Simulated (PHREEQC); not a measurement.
PHREEQC input (ion-association model, wateq4f.dat):

```
SOLUTION 1
  temp 25
  units mmol/kgw
  pH 3.79
  pe 11.1
  Na 11.9
  K 0.217
  Ca 3.07
  Mg 0.0759
  Cl 4.31
  S(6) 7.12
  Ni 0.0722
END
```

Output:

```
Initial solution 1.

-----------------------------Solution composition------------------------------

	Elements           Molality       Moles

	Ca                3.070e-03   3.070e-03
	Cl                4.310e-03   4.310e-03
	K                 2.170e-04   2.170e-04
	Mg                7.590e-05   7.590e-05
	Na                1.190e-02   1.190e-02
	Ni                7.220e-05   7.220e-05
	S(6)              7.120e-03   7.120e-03

----------------------------Description of solution----------------------------

                                       pH  =   3.790
                                       pe  =  11.100
                        Activity of water  =   1.000
                 Ionic strength (mol/kgw)  =   2.502e-02
                       Mass of water (kg)  =   1.000e+00
                 Total alkalinity (eq/kg)  =  -2.457e-04
                       Temperature (°C)  =  25.00
                  Electrical balance (eq)  =   2.489e-04
 Percent error, 100*(Cat-|An|)/(Cat+|An|)  =   0.75
                               Iterations  =   4
                                  Total H  = 1.110127e+02
                                  Total O  = 5.553470e+01

----------------------------Distribution of species----------------------------

                                               Log       Log       Log    mole V
   Species          Molality    Activity  Molality  Activity     Gamma  cm³/mol

   H+              1.841e-04   1.622e-04    -3.735    -3.790    -0.055      0.00
   OH-             7.220e-11   6.170e-11   -10.141   -10.210    -0.068     (0)
   H2O             5.551e+01   9.996e-01     1.744    -0.000     0.000     18.07
Ca            3.070e-03
   Ca+2            2.243e-03   1.256e-03    -2.649    -2.901    -0.252     (0)
   CaSO4           8.257e-04   8.305e-04    -3.083    -3.081     0.003     (0)
   CaHSO4+         9.182e-07   7.890e-07    -6.037    -6.103    -0.066     (0)
   CaOH+           1.480e-12   1.284e-12   -11.830   -11.891    -0.062     (0)
Cl            4.310e-03
   Cl-             4.310e-03   3.686e-03    -2.366    -2.433    -0.068     (0)
   NiCl+           3.127e-07   2.688e-07    -6.505    -6.571    -0.066     (0)
   NiCl2           3.576e-09   3.597e-09    -8.447    -8.444     0.003     (0)
H(0)          2.336e-33
   H2              1.168e-33   1.175e-33   -32.933   -32.930     0.003     (0)
K             2.170e-04
   K+              2.121e-04   1.814e-04    -3.673    -3.741    -0.068     (0)
   KSO4-           4.885e-06   4.225e-06    -5.311    -5.374    -0.063     (0)
Mg            7.590e-05
   Mg+2            5.276e-05   2.995e-05    -4.278    -4.524    -0.246     (0)
   MgSO4           2.314e-05   2.327e-05    -4.636    -4.633     0.003     (0)
   MgOH+           7.700e-13   6.701e-13   -12.114   -12.174    -0.060     (0)
Na            1.190e-02
   Na+             1.171e-02   1.008e-02    -1.932    -1.996    -0.065     (0)
   NaSO4-          1.936e-04   1.675e-04    -3.713    -3.776    -0.063     (0)
Ni            7.220e-05
   Ni+2            5.322e-05   2.903e-05    -4.274    -4.537    -0.263     (0)
   NiSO4           1.865e-05   1.876e-05    -4.729    -4.727     0.003     (0)
   NiCl+           3.127e-07   2.688e-07    -6.505    -6.571    -0.066     (0)
   Ni(SO4)2-2      6.124e-09   3.340e-09    -8.213    -8.476    -0.263     (0)
   NiCl2           3.576e-09   3.597e-09    -8.447    -8.444     0.003     (0)
   NiOH+           2.874e-11   2.470e-11   -10.542   -10.607    -0.066     (0)
   Ni(OH)2         1.096e-16   1.103e-16   -15.960   -15.958     0.003     (0)
   Ni(OH)3-        7.908e-24   6.796e-24   -23.102   -23.168    -0.066     (0)
O(0)          6.000e-27
   O2              3.000e-27   3.017e-27   -26.523   -26.520     0.003     (0)
S(6)          7.120e-03
   SO4-2           5.992e-03   3.315e-03    -2.222    -2.480    -0.257     (0)
   CaSO4           8.257e-04   8.305e-04    -3.083    -3.081     0.003     (0)
   NaSO4-          1.936e-04   1.675e-04    -3.713    -3.776    -0.063     (0)
   HSO4-           6.076e-05   5.227e-05    -4.216    -4.282    -0.065     (0)
   MgSO4           2.314e-05   2.327e-05    -4.636    -4.633     0.003     (0)
   NiSO4           1.865e-05   1.876e-05    -4.729    -4.727     0.003     (0)
   KSO4-           4.885e-06   4.225e-06    -5.311    -5.374    -0.063     (0)
   CaHSO4+         9.182e-07   7.890e-07    -6.037    -6.103    -0.066     (0)
   Ni(SO4)2-2      6.124e-09   3.340e-09    -8.213    -8.476    -0.263     (0)

------------------------------Saturation indices-------------------------------

  Phase               SI** log IAP   log K(298 K,   1 atm)

  Brucite         -13.78      3.06   16.84  Mg(OH)2
  Bunsenite        -9.41      3.04   12.45  NiO
  Epsomite         -4.86     -7.00   -2.14  MgSO4:7H2O
  Gypsum           -0.80     -5.38   -4.58  CaSO4:2H2O
  H2(g)           -29.78    -32.93   -3.15  H2
  H2O(g)           -1.51     -0.00    1.51  H2O
  Halite           -6.01     -4.43    1.58  NaCl
  Mirabilite       -5.36     -6.47   -1.11  Na2SO4:10H2O
  Morenosite       -4.66     -7.02   -2.36  NiSO4:7H2O
  Ni(OH)2          -7.76      3.04   10.80  Ni(OH)2
  Ni4(OH)6SO4     -29.89      2.11   32.00  Ni4(OH)6SO4
  O2(g)           -23.63    -26.52   -2.89  O2
  Portlandite     -18.12      4.68   22.80  Ca(OH)2
  Retgersite       -4.98     -7.02   -2.04  NiSO4:6H2O
  Thenardite       -6.29     -6.47   -0.18  Na2SO4

**For a gas, SI = log10(fugacity). Fugacity = pressure * phi / 1 atm.
  For ideal gases, phi = 1.
```

This is a speciation only: nothing precipitates in the calculation. Rows of some solids may be left out of the saturation table.
